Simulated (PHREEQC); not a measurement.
PHREEQC input (Pitzer model, pitzer.dat):

```
SOLUTION 1
  temp 20
  units mol/kgw
  pH 7 charge
  S(6) 0.28
  Na 0.56
  Cl 2
  K 1.2
  Li 0.8
END
```

Output (species under 1e-08 mol/kgw left out):

```
Initial solution 1.

-----------------------------Solution composition------------------------------

	Elements           Molality       Moles

	Cl                2.000e+00   2.000e+00
	K                 1.200e+00   1.200e+00
	Li                8.000e-01   8.000e-01
	Na                5.600e-01   5.600e-01
	S(6)              2.800e-01   2.800e-01

----------------------------Description of solution----------------------------

                                       pH  =   7.145      Charge balance
                                       pe  =   4.000
    Specific Conductance (µS/cm,  20°C)  = 134813
                        Density (g/cm³)  =   1.09781
                               Volume (L)  =   1.05952
                        Activity of water  =   0.919
                 Ionic strength (mol/kgw)  =   2.840e+00
                       Mass of water (kg)  =   1.000e+00
                 Total alkalinity (eq/kg)  =   2.842e-16
                       Temperature (°C)  =  20.00
                  Electrical balance (eq)  =  -2.109e-14
 Percent error, 100*(Cat-|An|)/(Cat+|An|)  =  -0.00
                               Iterations  =  12
                         Gamma iterations  =   5
                      Osmotic coefficient  =   0.96944
                         Density of water  =   0.99820
                                  Total H  = 1.110124e+02
                                  Total O  = 5.662622e+01

----------------------------Distribution of species----------------------------

                                                    MacInnes  MacInnes
                                MacInnes       Log       Log       Log    mole V
   Species          Molality    Activity  Molality  Activity     Gamma  cm³/mol

   OH-             2.008e-07   8.788e-08    -6.697    -7.056    -0.359      0.26
   H+              5.889e-08   7.158e-08    -7.230    -7.145     0.085      0.00
   H2O             5.551e+01   9.189e-01     1.744    -0.037     0.000     18.05
Cl            2.000e+00
   Cl-             2.000e+00   1.128e+00     0.301     0.052    -0.249     19.34
K             1.200e+00
   K+              1.200e+00   7.559e-01     0.079    -0.122    -0.201     10.62
Li            8.000e-01
   Li+             8.000e-01   9.354e-01    -0.097    -0.029     0.068     -0.05
Na            5.600e-01
   Na+             5.600e-01   4.092e-01    -0.252    -0.388    -0.136      0.26
S(6)          2.800e-01
   SO4-2           2.800e-01   7.992e-03    -0.553    -2.097    -1.545     22.12
   HSO4-           1.420e-07   4.749e-08    -6.848    -7.323    -0.476     41.20

------------------------------Saturation indices-------------------------------

  Phase               SI** log IAP   log K(293 K,   1 atm)

  Arcanite         -0.39     -2.34   -1.95  K2SO4
  Glaserite        -1.07     -4.95   -3.88  NaK3(SO4)2
  H2O(g)           -1.67     -0.04    1.63  H2O
  Halite           -1.91     -0.34    1.57  NaCl
  Mirabilite       -1.78     -3.24   -1.46  Na2SO4:10H2O
  Misenite        -47.72    -58.52  -10.81  K8H6(SO4)7
  Sylvite          -0.91     -0.07    0.84  KCl
  Thenardite       -2.60     -2.87   -0.28  Na2SO4

**For a gas, SI = log10(fugacity). Fugacity = pressure * phi / 1 atm.
  For ideal gases, phi = 1.
```

No solid was allowed to form. Rows of some solids may be left out of the saturation table. The pe isn't typed and stays at its default of 4, so the indices of metals, sulfur and redox gases mean little.
